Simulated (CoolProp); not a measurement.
Vapour-liquid equilibrium of R134a (1) + CF3OCH3 (HFE-143m) (2) at 6.56 bar; x and y are mole fractions of (1).

Model: multi-fluid Helmholtz-energy mixture model, Tillner-Roth 1994 and Akasaka 2012; pair parameters Bell 2016, in CoolProp.

```csv
x,bubble temperature (°C),y at the bubble point,dew temperature at overall composition x (°C),liquid density (mol/L)
0.05,29.2,0.059,29.3,10.81
0.15,28.5,0.171,28.6,10.91
0.25,27.8,0.278,28.0,11.02
0.35,27.2,0.381,27.4,11.12
0.45,26.7,0.481,26.8,11.23
0.55,26.2,0.578,26.3,11.34
0.65,25.8,0.673,25.9,11.45
0.75,25.4,0.767,25.4,11.56
0.85,25.0,0.861,25.0,11.67
0.95,24.7,0.954,24.7,11.79
```

No azeotrope shows between x = 0.05 and 0.95.

Pair parameters are fitted to limited data, so mixtures are less certain than the pure fluids.
